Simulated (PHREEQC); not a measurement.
0.2 mol of Matlockite (PbClF) is brought to equilibrium with 1 kg of water holding 0.0084 mol/kgw NaCl, with rising amounts of K2SO4, at 25 °C. Oxygen is held at 0.21 atm. No CO2 enters from the air. Only these solids could form: Matlockite, PbF2, Litharge, Anglesite, Cotunnite, Laurionite, Larnakite, Halite, Mirabilite.

Base run: PHREEQC, ion-association model, wateq4f.dat. Each further column changes one thing. The table gives dissolved F (mol/kgw).

```
K2SO4 added (mol)      base  all activity coefficients set to 1  Davies equation for every ion
-----------------  --------  ----------------------------------  -----------------------------
0                  0.000314                            0.000244                       0.000313
0.0208              0.00917                              0.0101                        0.00901
0.0417               0.0144                                 [?]                         0.0140
0.0625               0.0182                              0.0197                         0.0177
0.0833               0.0213                              0.0226                         0.0206
0.104                0.0238                                 [?]                         0.0230
0.125                0.0261                                 [?]                         0.0252
0.146                0.0281                              0.0284                         0.0271
0.167                0.0299                                 [?]                         0.0288
0.188                0.0315                                 [?]                         0.0304
0.208                0.0329                              0.0320                         0.0317
0.229                0.0343                              0.0330                         0.0330
0.25                 0.0356                              0.0338                         0.0342
```

Question: What belongs in the gaps?

Answer: 
- 0.0417, all activity coefficients set to 1: 0.0158
- 0.104, all activity coefficients set to 1: 0.0249
- 0.125, all activity coefficients set to 1: 0.0268
- 0.167, all activity coefficients set to 1: 0.0298
- 0.188, all activity coefficients set to 1: 0.0310
